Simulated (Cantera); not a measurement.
A closed system holds: 1 mol Si, a varied amount of CO2, 7.5 mol N2, held at 13.3 mbar.

Equilibrium computed with Cantera from the NASA thermochemical tables; the gas is ideal and each condensed phase is pure. Candidate condensed phases: C, Si, SiC, SiO2, Si2N2O, Si3N4; 34 gas species. N2 is the only nitrogen source here; it is nearly inert below about 1500 K, so the nitride shown seldom forms there in practice. Mutual solubility and eutectic melting of coexisting phases are not modelled. The tables hold silica as quartz up to 1696 K and as liquid above; real silica turns to tridymite and cristobalite and melts near 1996 K. Equilibrium is a limit: real reactors are often held back by kinetics, nucleation or transport.

Question: What condenses at these points (T in °C, n(CO2) in mol): (1025, 0.36); (1125, 0.51); (1825, 0.17); (1525, 0.12); (825, 0.36); (825, 0.51); (1125, 0.086); (1325, 0.51)?

Answer: 
```tsv
T (°C)	n(CO2) in mol	condensed phases	Si condensed (%)
1025	0.36	C + Si2N2O	100.0
1125	0.51	SiO2 + Si2N2O	100.0
1825	0.17	Si + SiC	68.3
1525	0.12	SiC + Si2N2O + Si3N4	85.0
825	0.36	C + Si2N2O	100.0
825	0.51	C + SiO2 + Si2N2O	100.0
1125	0.086	SiC + Si2N2O + Si3N4	100.0
1325	0.51	Si2N2O	98.0
```
